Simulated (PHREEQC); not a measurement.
Model water analysis in mg/L, 20 °C, pH 7.08, pe 10.8:

```
constituent                mg/L
-----------------------  ------
Na                         16.8
K                        0.0136
Ca                         4.22
Mg                         1.68
Cl                         23.8
S(6) as SO4                2.08
Alkalinity as HCO3         24.4
Li                        0.021
Sr                         1.29
B                         0.206
Zn                        0.168
O(0) (dissolved oxygen)  0.0186
Ba                         2.75
```

Valence states are taken as typed.

Equilibrium calculation in PHREEQC: ion-association model, phreeqc.dat.

Precipitation was switched off in this run.

**Question.** Predict the specific conductance, charge-balance error.

**Answer.** specific conductance 114 µS/cm; charge-balance error 1.9 %.

**Question.** In which forms is S present?

**Answer.** SO4-2 97 %, CaSO4 1.2 %, MgSO4 1.0 %, BaSO4 0.7 % of the S.

The solution is supersaturated, for example in Barite, so a real one may precipitate; this is no full list.
